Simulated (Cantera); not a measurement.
Standard-state values (1 bar) from the NASA 1993 polynomials, evaluated with Cantera. Values are per mole of reaction as written; species without (g) are pure solids or liquids, kept so even where they would boil at 1 bar. The tables' values for C2F4 are old estimates.

4 Cu + 4 CHF3(g) → 4 CuF2(g) + C2H4(g) + C2F4(g)

| T (K) | ΔH° (kJ) | ΔS° (J/K) | ΔG° (kJ) | log10 K |
|---|---|---|---|---|
| 300 | 1099.3 | 416.5 | 974.4 | -169.65 |
| 748 | 1096.3 | 412.8 | 787.5 | -54.99 |
| 823 | 1094.3 | 410.4 | 756.6 | -48.02 |
| 898 | (withheld) | (withheld) | (withheld) | (withheld) |
| 973 | 1089.5 | 405.0 | 695.5 | -37.33 |
| 1048 | (withheld) | (withheld) | (withheld) | (withheld) |
| 1123 | 1083.6 | 399.4 | 635.1 | -29.54 |
| 1198 | 1080.3 | 396.5 | 605.3 | -26.39 |
| 1273 | 1076.6 | 393.5 | 575.7 | -23.62 |
| 1348 | 1072.6 | 390.4 | 546.3 | -21.17 |

### Question
Some entries are withheld; supply them.

### Answer

- 898, ΔH° (kJ): 1092.1
- 898, ΔS° (J/K): 407.7
- 898, ΔG° (kJ): 725.9
- 898, log10 K: -42.23
- 1048, ΔH° (kJ): 1086.7
- 1048, ΔS° (J/K): 402.2
- 1048, ΔG° (kJ): 665.2
- 1048, log10 K: -33.15
